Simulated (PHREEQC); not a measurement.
Solution (25 °C): 0.0078 mol/kgw H2SO4, 0.066 mol/kgw Al2(SO4)3 and 0.096 mol/kgw Fe2(SO4)3. Closed to the air; pH follows from the charge balance.

All values are PHREEQC results (ion-association model, phreeqc.dat), not measurements.

Q: Give the saturation index SI = log(IAP/K) of Hematite (Fe2O3), Gibbsite (Al(OH)3), Goethite (FeOOH), Fe(OH)3(a) (Fe(OH)3), before anything precipitates. Which could form?

A: Hematite +11.22; Gibbsite -4.20; Goethite +4.60; Fe(OH)3(a) -1.29. Supersaturated: Hematite, Goethite. (pH 2.32.)
